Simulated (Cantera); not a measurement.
What does this Cantera script print?

```python
import numpy as np
import cantera as ct

gas_names = """
    H2O H
""".split()
cond_names = """
    V(cr) V(L) VO(s) VO(L)
""".split()


# ... load() reads the species with a 1 bar reference pressure and builds the phases ...
species = {s.name: s for s in load("nasa_gas.yaml", gas_names) + load("nasa_condensed.yaml", cond_names)}
# Each term lists the table entries of one substance; the one whose range holds T is used.
reactions = {
    'H2O(g) + V = VO + 2 H(g)':
        [(-1, ['H2O']), (-1, ['V(cr)', 'V(L)']), (1, ['VO(s)', 'VO(L)']), (2, ['H'])],
}


def pick(names, T):
    return next(species[n] for n in names if species[n].thermo.min_temp <= T <= species[n].thermo.max_temp)


results = []
for label, terms in reactions.items():
    print(label)
    print("     T/K   dH/kJ  dS/(J/K)   dG/kJ   log10 K")
    for T in [300, 1925, 1975, 2025, 2075, 2125, 2175, 2225, 2275, 2325]:
        used = [(nu, pick(names, T)) for nu, names in terms]
        dH = sum(nu * s.thermo.h(T) for nu, s in used) / 1e6
        dS = sum(nu * s.thermo.s(T) for nu, s in used) / 1e3
        dG = dH - T * dS / 1e3
        logK = -dG * 1e6 / (ct.gas_constant * T * np.log(10))
        results.append((label, T, dH, dS, dG, logK, [s.name for _, s in used]))
        print(f"{T:8g} {dH:8.1f} {dS:8.1f} {dG:8.1f} {logK:8.2f}")
```

Output:

```
H2O(g) + V = VO + 2 H(g)
     T/K   dH/kJ  dS/(J/K)   dG/kJ   log10 K
     300    246.1     50.9    230.8   -40.19
    1925    293.7    106.5     88.6    -2.41
    1975    294.9    107.1     83.3    -2.20
    2025    296.2    107.8     77.9    -2.01
    2075    351.6    134.6     72.2    -1.82
    2125    352.1    134.9     65.5    -1.61
    2175    352.5    135.1     58.7    -1.41
    2225    329.9    124.8     52.3    -1.23
    2275    330.2    124.9     46.1    -1.06
    2325    330.4    125.0     39.8    -0.90
```

Source: NASA polynomial tables (part measured, part estimated), evaluated in Cantera. VO: taken at fixed stoichiometry. Condensed species are held in their standard states even where they would react or evaporate.
